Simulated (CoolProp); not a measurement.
A simple Rankine cycle with acetone: condensing at 297.15 K, boiler at 0.548 MPa, turbine inlet 538.9 K, turbine efficiency 0.6, pump efficiency 0.6, no recuperator. Each further row changes one setting.

Values from CoolProp's reference Helmholtz-energy equation of state, Lemmon 2006. It is a short technical equation, of lower accuracy than the large ones.

| case | thermal efficiency (%) | net work (kJ/kg) | heat in (kJ/kg) | turbine exit temperature (K) | volume ratio over the turbine |
|---|---|---|---|---|---|
| as stated | … | 118 | 924 | … | … |
| condensing temperature 289.15 K | 13.9 | … | 941 | 463.1 | … |
| boiler pressure 0.384 MPa | 11.4 | … | … | 479.1 | 11.9 |
| turbine efficiency 0.5 | 10.6 | 97.9 | 924 | 481.5 | 17.2 |

Complete the blanks.


- as stated, thermal efficiency (%): 12.7
- as stated, turbine exit temperature (K): 470.5
- as stated, volume ratio over the turbine: 16.8
- condensing temperature 289.15 K, net work (kJ/kg): 130
- condensing temperature 289.15 K, volume ratio over the turbine: 23.8
- boiler pressure 0.384 MPa, net work (kJ/kg): 106
- boiler pressure 0.384 MPa, heat in (kJ/kg): 927
